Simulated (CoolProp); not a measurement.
Properties of CF3OCH3 (HFE-143m) along the isotherm 420 K.

Computed with CoolProp (reference Helmholtz-energy equation of state, Akasaka 2012).

```
p (kPa)          phase       Z  speed of sound (m/s)  Joule-Thomson coefficient (K/MPa)  isothermal compressibility (1/MPa)  expansivity (1/kK)
-------  -------------  ------  --------------------  ---------------------------------  ----------------------------------  ------------------
22.8               gas  0.9984                   ___                              7.951                               43.93               2.395
33.4               gas  0.9977                 193.8                              7.954                               30.01               2.401
49.1               gas  0.9966                 193.6                              7.959                               20.44               2.411
72                 gas  0.9950                 193.4                              7.967                               13.96               2.425
106                gas  0.9926                 193.0                              7.978                               9.504               2.446
155                gas  0.9892                 192.5                                ___                               6.522               2.477
228                gas  0.9841                 191.7                                ___                               4.458               2.524
334                gas  0.9766                 190.5                              8.054                               3.067               2.594
491                gas  0.9654                   ___                              8.108                               2.111               2.703
720                gas  0.9488                 186.1                              8.190                               1.466               2.872
1060               gas  0.9237                 182.1                              8.318                               1.024               3.149
1550               gas  0.8864                 176.2                              8.516                              0.7328               3.615
2280               gas  0.8279                 167.1                                ___                              0.5384               4.507
3340               gas     ___                   ___                              9.335                              0.4239               6.494
4910     supercritical  0.5808                 133.3                              9.579                              0.3822               12.70
7200     supercritical  0.4147                 146.0                              5.149                              0.1957               16.92
```

**Question.** Some entries are withheld; supply them.

**Answer.** 
- 22.8, speed of sound (m/s): 193.9
- 155, Joule-Thomson coefficient (K/MPa): 7.994
- 228, Joule-Thomson coefficient (K/MPa): 8.018
- 491, speed of sound (m/s): 188.7
- 2280, Joule-Thomson coefficient (K/MPa): 8.838
- 3340, Z: 0.7357
- 3340, speed of sound (m/s): 153.1
